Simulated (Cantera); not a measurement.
Charge: 1 mol SiH2Cl2, a varied amount of CH4, 61 mol H2, at 13.3 mbar.

Equilibrium computed with Cantera from the NASA thermochemical tables; the gas is ideal and each condensed phase is pure. Candidate condensed phases: C, C6H6, C7H8, C8H18, Si, SiC; 109 gas species. Mutual solubility and eutectic melting of coexisting phases are not modelled. The tables' values for SiCl3 are old estimates. The numbers say what is thermodynamically allowed, not how fast it happens.

What condenses at these points (T in K, n(CH4) in mol): (1500, 0.59); (2100, 0.4); (1800, 0.88); (1800, 0.88); (1950, 2); (2025, 0.88)?


| T (K) | n(CH4) in mol | condensed phases | Si condensed (%) |
|---|---|---|---|
| 1500 | 0.59 | Si + SiC | 85.0 |
| 2100 | 0.4 | SiC | 37.9 |
| 1800 | 0.88 | SiC | 88.0 |
| 1800 | 0.88 | SiC | 88.0 |
| 1950 | 2 | C + SiC | 98.6 |
| 2025 | 0.88 | SiC | 87.1 |
